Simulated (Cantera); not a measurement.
A perfectly stirred reactor is fed with C2H6 : O2 : N2 = 1 : 4.55 : 17.1 (molar parts), equivalence ratio 0.77, at 330000 Pa; it is adiabatic with a 473 K inlet, and is followed from long to short residence time, starting on the burning branch (τ in s: 0.037, 0.015, 0.0061, 0.0025, 0.00099, 0.0004, 0.00016, 6.5e-05, 2.6e-05, 1.1e-05, 4.2e-06).

Cantera simulation using GRI-Mech 3.0 (53 species, 325 reactions); the numbers are that mechanism's predictions, not measurements.

Task: What does this change do: N2 17.1 to 22 parts?

Result: 
```csv
quantity,before,after
"blow-out, bracketed by the residence times tried","burning at 65.0 µs, out at 26.0 µs","burning at 0.160 ms, out at 65.0 µs"
x(C2H6) at τ = 37.0 ms,4.10e-7,1.18e-6
x(O2) at τ = 37.0 ms,0.0451,0.0375
x(C2H) at τ = 37.0 ms,4.51e-9,4.50e-9
x(C2H4) at τ = 37.0 ms,1.24e-6,3.78e-6
x(CH2O) at τ = 37.0 ms,4.26e-7,5.31e-7
x(C2H6) at τ = 0.400 ms,1.81e-5,3.41e-5
x(O2) at τ = 0.400 ms,0.0492,0.0417
x(C2H) at τ = 0.400 ms,7.51e-8,3.56e-8
x(C2H4) at τ = 0.400 ms,2.82e-5,4.45e-5
x(CH2O) at τ = 0.400 ms,1.27e-5,1.96e-5
```

Task: What does this change do: N2 17.1 to 23 parts?

Result: 
| quantity | before | after |
|---|---|---|
| blow-out, bracketed by the residence times tried | burning at 65.0 µs, out at 26.0 µs | burning at 0.160 ms, out at 65.0 µs |
| x(C2H6) at τ = 37.0 ms | 4.10e-7 | 1.39e-6 |
| x(O2) at τ = 37.0 ms | 0.0451 | 0.0362 |
| x(C2H) at τ = 37.0 ms | 4.51e-9 | 4.22e-9 |
| x(C2H4) at τ = 37.0 ms | 1.24e-6 | 4.44e-6 |
| x(CH2O) at τ = 37.0 ms | 4.26e-7 | 5.37e-7 |
| x(C2H6) at τ = 0.400 ms | 1.81e-5 | 3.89e-5 |
| x(O2) at τ = 0.400 ms | 0.0492 | 0.0406 |
| x(C2H) at τ = 0.400 ms | 7.51e-8 | 2.99e-8 |
| x(C2H4) at τ = 0.400 ms | 2.82e-5 | 4.87e-5 |
| x(CH2O) at τ = 0.400 ms | 1.27e-5 | 2.18e-5 |
